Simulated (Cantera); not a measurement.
Feed: 1 mol Ti, 0.11 mol CO, 2.1 mol NH3, equilibrated at 1527 °C and 1 atm.

These are equilibrium values from Cantera (NASA tables, ideal gas, pure condensed phases), not measurements of a reactor. Candidate condensed phases: C, C6H6, C7H8, C8H18, H2O, Ti, TiC, TiN, TiO, TiO2, Ti2O3, Ti3O5, Ti4O7; 139 gas species. TiN: taken at fixed stoichiometry. Kinetics and transport are ignored.

Base state: H2 0.826, N2 0.144, CO 0.0287, H 0.000323, H2O 0.000137, HCN 0.000106, CH4 2.67e-5 (mole fractions); condensed: TiN(s).

Problem. What changes in the equilibrium state with this change: temperature from 1527 °C to 1675 °C?

Solution. 
```csv
species,before,after
H2,0.826,0.826
N2,0.144,0.144
CO,0.0287,0.0287
H,0.000323,0.00102
CH4,2.67e-5,9.23e-6
H2O,0.000137,0.000128
HCN,0.000106,0.000113
"TiN(s), mol",1.00,1.00
```
